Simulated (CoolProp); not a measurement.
A single-stage vapour-compression cycle with the fluid: evaporating at 272.15 K (dew point), condensing at 304.15 K (bubble point), superheat 10 K, subcooling 8 K, compressor efficiency 0.65, no pressure losses. The same conditions are run with several fluids, on thermodynamics alone (safety and materials aside).

The numbers come from the reference Helmholtz-energy equation of state of each fluid (isopentane: Lemmon 2006; carbonyl sulfide: Lemmon 2006; CH2F2 (R32): Tillner-Roth 1997; vinyl chloride: Thol 2022; R1336mzz(E): Akasaka 2023; R410A: Lemmon 2003) in CoolProp. Blends and air are pseudo-pure fits.

```tsv
fluid	cooling COP	pressure ratio	discharge temperature (K)	refrigerating effect (kJ/kg)	volumetric capacity (kJ/m³)
isopentane	(withheld)	3.41	(withheld)	(withheld)	339
carbonyl sulfide	(withheld)	2.35	359.5	247	(withheld)
CH2F2 (R32)	4.75	2.51	358.3	285	(withheld)
vinyl chloride	5.12	2.82	354.7	317	1470
R1336mzz(E)	5.14	3.41	318.0	137	688
R410A	4.75	2.51	341.1	(withheld)	5420
```

Question: What belongs in the gaps?

Answer: 
- isopentane, cooling COP: 5.24
- isopentane, discharge temperature (K): 321.4
- isopentane, refrigerating effect (kJ/kg): 327
- carbonyl sulfide, cooling COP: 4.91
- carbonyl sulfide, volumetric capacity (kJ/m³): 4390
- CH2F2 (R32), volumetric capacity (kJ/m³): 5720
- R410A, refrigerating effect (kJ/kg): 195
